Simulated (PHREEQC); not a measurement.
PHREEQC input (ion-association model, phreeqc.dat):

```
SOLUTION 1
  temp 20
  units mmol/kgw
  pH 7 charge
  K 2.9
  C(4) 0.12
END
```

Output (species under 1e-10 mol/kgw left out):

```
Initial solution 1.

-----------------------------Solution composition------------------------------

	Elements           Molality       Moles

	C(4)              1.200e-04   1.200e-04
	K                 2.900e-03   2.900e-03

----------------------------Description of solution----------------------------

                                       pH  =  11.564      Charge balance
                                       pe  =   4.000
    Specific Conductance (µS/cm,  20°C)  = 645
                        Density (g/cm³)  =   0.99835
                               Volume (L)  =   1.00181
                        Activity of water  =   1.000
                 Ionic strength (mol/kgw)  =   3.014e-03
                       Mass of water (kg)  =   1.000e+00
                 Total alkalinity (eq/kg)  =   2.900e-03
                       Total CO2 (mol/kg)  =   1.200e-04
                       Temperature (°C)  =  20.00
                  Electrical balance (eq)  =   8.240e-18
 Percent error, 100*(Cat-|An|)/(Cat+|An|)  =   0.00
                               Iterations  =  10
                                  Total H  = 1.110151e+02
                                  Total O  = 5.550924e+01

----------------------------Distribution of species----------------------------

                                               Log       Log       Log    mole V
   Species          Molality    Activity  Molality  Activity     Gamma  cm³/mol

   OH-             2.666e-03   2.511e-03    -2.574    -2.600    -0.026     -4.31
   H2O             5.551e+01   9.999e-01     1.744    -0.000     0.000     18.05
C(4)          1.200e-04
   CO3-2           1.138e-04   9.015e-05    -3.944    -4.045    -0.101     -5.65
   HCO3-           6.186e-06   5.836e-06    -5.209    -5.234    -0.025     24.30
K             2.900e-03
   K+              2.900e-03   2.731e-03    -2.538    -2.564    -0.026      8.86

------------------------------Saturation indices-------------------------------

  Phase               SI** log IAP   log K(293 K,   1 atm)

  CO2(g)           -9.01    -10.42   -1.41  CO2
  H2(g)           -31.17    -34.26   -3.09  H2
  H2O(g)           -1.63     -0.00    1.63  H2O
  O2(g)           -22.65    -25.51   -2.85  O2

**For a gas, SI = log10(fugacity). Fugacity = pressure * phi / 1 atm.
  For ideal gases, phi = 1.
```

Precipitation was switched off in this run. Rows of some solids may be left out of the saturation table. The pe isn't typed and stays at its default of 4, so the indices of metals, sulfur and redox gases mean little.
